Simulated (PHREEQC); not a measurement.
# Hard or scaling water (model solution)

Solution (25 °C): 4.8e-05 mol CaSO4, 0.29 mol Na2SO4 and 0.065 mol NaCl per kg of water. Closed to the air; pH follows from the charge balance.

All values are PHREEQC results (ion-association model, wateq4f.dat), not measurements.

Question: Give the saturation index SI = log(IAP/K) of Mirabilite (Na2SO4:10H2O), Halite (NaCl), Gypsum (CaSO4:2H2O), before anything precipitates. Which could form?

Answer: Mirabilite -1.25; Halite -3.39; Gypsum -2.21. All of them are undersaturated.

Caution: at this ionic strength the ion-association model is outside its range; a Pitzer model would be the better tool where its parameters exist.
